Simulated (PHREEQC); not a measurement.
PHREEQC input (Pitzer model, pitzer.dat):

```
SOLUTION 1
  temp 55
  units mol/kgw
  pH 7 charge
  S(6) 0.15
  Na 0.1558
  B 0.008
  Cl 0.0018
END
```

Output (species under 1e-10 mol/kgw left out):

```
Initial solution 1.

-----------------------------Solution composition------------------------------

	Elements           Molality       Moles

	B                 8.000e-03   8.000e-03
	Cl                1.800e-03   1.800e-03
	Na                1.558e-01   1.558e-01
	S(6)              1.500e-01   1.500e-01

----------------------------Description of solution----------------------------

                                       pH  =   1.490      Charge balance
                                       pe  =   4.000
    Specific Conductance (µS/cm,  55°C)  = 47524
                        Density (g/cm³)  =   0.99875
                               Volume (L)  =   1.01998
                        Activity of water  =   0.994
                 Ionic strength (mol/kgw)  =   2.531e-01
                       Mass of water (kg)  =   1.000e+00
                 Total alkalinity (eq/kg)  =  -1.460e-01
                       Temperature (°C)  =  55.00
                  Electrical balance (eq)  =  -2.229e-10
 Percent error, 100*(Cat-|An|)/(Cat+|An|)  =  -0.00
                               Iterations  =  17
                         Gamma iterations  =   4
                      Osmotic coefficient  =   0.86324
                         Density of water  =   0.98569
                                  Total H  = 1.111824e+02
                                  Total O  = 5.613022e+01

----------------------------Distribution of species----------------------------

                                                    MacInnes  MacInnes
                                MacInnes       Log       Log       Log    mole V
   Species          Molality    Activity  Molality  Activity     Gamma  cm³/mol

   H+              4.664e-02   3.237e-02    -1.331    -1.490    -0.159      0.00
   H2O             5.551e+01   9.944e-01     1.744    -0.002     0.000     18.28
B             8.000e-03
   B(OH)3          8.000e-03   7.781e-03    -2.097    -2.109    -0.012     40.88
   B(OH)4-         2.226e-10   1.379e-10    -9.652    -9.860    -0.208     (0)
Cl            1.800e-03
   Cl-             1.800e-03   1.246e-03    -2.745    -2.905    -0.160     18.72
Na            1.558e-01
   Na+             1.558e-01   1.087e-01    -0.807    -0.964    -0.156      0.16
S(6)          1.500e-01
   HSO4-           9.936e-02   6.978e-02    -1.003    -1.156    -0.153     41.89
   SO4-2           5.064e-02   9.448e-03    -1.296    -2.025    -0.729     17.95

------------------------------Saturation indices-------------------------------

  Phase               SI** log IAP   log K(328 K,   1 atm)

  Borax           -19.86     -7.40   12.46  Na2(B4O5(OH)4):8H2O
  Boric_acid,s     -2.08     -2.11   -0.03  B(OH)3
  H2O(g)           -0.81     -0.00    0.81  H2O
  Halite           -5.49     -3.87    1.62  NaCl
  Mirabilite       -3.74     -3.98   -0.24  Na2SO4:10H2O
  NaB5O8:5H2O     -15.91    -10.01    5.89  NaB5O8:5H2O
  NaBO2:4H2O      -11.16     -1.59    9.57  NaBO2:4H2O
  Thenardite       -3.50     -3.95   -0.45  Na2SO4

**For a gas, SI = log10(fugacity). Fugacity = pressure * phi / 1 atm.
  For ideal gases, phi = 1.
```

This is a speciation only: nothing precipitates in the calculation. Away from 25 °C the constants follow the database's enthalpies or fits; those with neither stay at their 25 °C values. Rows of some solids may be left out of the saturation table. The pe isn't typed and stays at its default of 4, so the indices of metals, sulfur and redox gases mean little. Solids whose constants lack an enthalpy keep their 25 °C log K in the table.
